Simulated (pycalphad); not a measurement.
Computed with pycalphad from the COST 507 light-alloy database (1999), at 1 atm. The data set is of 1999 and partly superseded. Phase fractions are per mole of atoms.

Task: Give the equilibrium state of Si-31.8Mn (at.%) at 1350 K.

Result: MN11SI19, fraction 0.867, with 36.7 Mn at.%; DIAMOND_A4, fraction 0.133, with no Mn at.%.

Database names, with the compositions (at.%) that they take in these runs: MN11SI19: Si 63 Mn 37. DIAMOND_A4 is diamond (Si). An entry "none" or "no" means that the model of the phase leaves that element out.
